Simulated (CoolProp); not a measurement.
The fluid at 293.15 K and 1.56 MPa flows at 0.051 m/s in a round tube of 4.6 mm bore and 1.5 µm roughness, fully developed (64/Re and Nu = 3.66 if laminar; Colebrook and Gnielinski if turbulent). The same conditions are run with several fluids, on thermodynamics alone (safety and materials aside).

Computed with CoolProp (reference Helmholtz-energy equation of state of each fluid (R142b: Lemmon 2006; R1234ze(E): Thol 2016; R236EA: Rui 2013; o-xylene: Zhou 2012; R11: Jacobsen 1992)).

Problem. Rank R142b, R1234ze(E), R236EA, o-xylene, R11 by Reynolds number, highest first.

Solution. R1234ze(E) (1360), R142b (1070), R236EA (806), R11 (756), o-xylene (252)

```tsv
fluid	Darcy friction factor	pressure drop (Pa/m)	heat-transfer coefficient (W/(m² K))	mass flow (kg/h)
R142b	0.0598	19.1	66.9	3.44
R1234ze(E)	0.0470	15.8	61.1	3.61
R236EA	0.0794	32.5	65.5	4.42
o-xylene	0.254	63.4	105	2.69
R11	0.0846	35.7	70.7	4.55
```

Transport values come from each fluid's own correlations; those of R142b, R1234ze(E), R236EA, R11 are estimates that may be off by 10 % or more.
